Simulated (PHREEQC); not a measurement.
PHREEQC input (ion-association model, phreeqc.dat):

```
SOLUTION 1
  temp 25
  units mmol/kgw
  pH 7 charge
  Cl 1.6
  Na 1.6
  S(6) 37.1
  Li 2.2
  Mg 36
END
```

Output (species under 1e-08 mol/kgw left out):

```
Initial solution 1.

-----------------------------Solution composition------------------------------

	Elements           Molality       Moles

	Cl                1.600e-03   1.600e-03
	Li                2.200e-03   2.200e-03
	Mg                3.600e-02   3.600e-02
	Na                1.600e-03   1.600e-03
	S(6)              3.710e-02   3.710e-02

----------------------------Description of solution----------------------------

                                       pH  =   6.819      Charge balance
                                       pe  =   4.000
    Specific Conductance (µS/cm,  25°C)  = 4130
                        Density (g/cm³)  =   1.00156
                               Volume (L)  =   1.00299
                        Activity of water  =   0.999
                 Ionic strength (mol/kgw)  =   8.443e-02
                       Mass of water (kg)  =   1.000e+00
                 Total alkalinity (eq/kg)  =  -4.527e-16
                       Temperature (°C)  =  25.00
                  Electrical balance (eq)  =  -8.723e-12
 Percent error, 100*(Cat-|An|)/(Cat+|An|)  =  -0.00
                               Iterations  =   6
                                  Total H  = 1.110124e+02
                                  Total O  = 5.565462e+01

----------------------------Distribution of species----------------------------

                                               Log       Log       Log    mole V
   Species          Molality    Activity  Molality  Activity     Gamma  cm³/mol

   H+              1.824e-07   1.518e-07    -6.739    -6.819    -0.080      0.00
   OH-             8.603e-08   6.662e-08    -7.065    -7.176    -0.111     -3.77
   H2O             5.551e+01   9.989e-01     1.744    -0.000     0.000     18.07
Cl            1.600e-03
   Cl-             1.600e-03   1.246e-03    -2.796    -2.905    -0.109     18.32
Li            2.200e-03
   Li+             2.123e-03   1.709e-03    -2.673    -2.767    -0.094     -1.17
   LiSO4-          7.739e-05   6.143e-05    -4.111    -4.212    -0.100     (0)
Mg            3.600e-02
   Mg+2            1.995e-02   8.475e-03    -1.700    -2.072    -0.372    -21.18
   MgSO4           1.605e-02   1.636e-02    -1.795    -1.786     0.008      5.84
   MgOH+           2.500e-07   2.025e-07    -6.602    -6.694    -0.091     (0)
Na            1.600e-03
   Na+             1.537e-03   1.222e-03    -2.813    -2.913    -0.100     -1.12
   NaSO4-          6.316e-05   5.042e-05    -4.200    -4.297    -0.098     16.07
S(6)          3.710e-02
   SO4-2           2.091e-02   8.236e-03    -1.680    -2.084    -0.405     15.49
   MgSO4           1.605e-02   1.636e-02    -1.795    -1.786     0.008      5.84
   LiSO4-          7.739e-05   6.143e-05    -4.111    -4.212    -0.100     (0)
   NaSO4-          6.316e-05   5.042e-05    -4.200    -4.297    -0.098     16.07
   HSO4-           1.537e-07   1.215e-07    -6.813    -6.915    -0.102     40.51

------------------------------Saturation indices-------------------------------

  Phase               SI** log IAP   log K(298 K,   1 atm)

  H2(g)           -21.69    -24.79   -3.10  H2
  H2O(g)           -1.50     -0.00    1.50  H2O
  Halite           -7.39     -5.82    1.57  NaCl
  O2(g)           -39.91    -42.81   -2.89  O2

**For a gas, SI = log10(fugacity). Fugacity = pressure * phi / 1 atm.
  For ideal gases, phi = 1.
```

Precipitation was switched off in this run. Rows of some solids may be left out of the saturation table. The pe isn't typed and stays at its default of 4, so the indices of metals, sulfur and redox gases mean little.
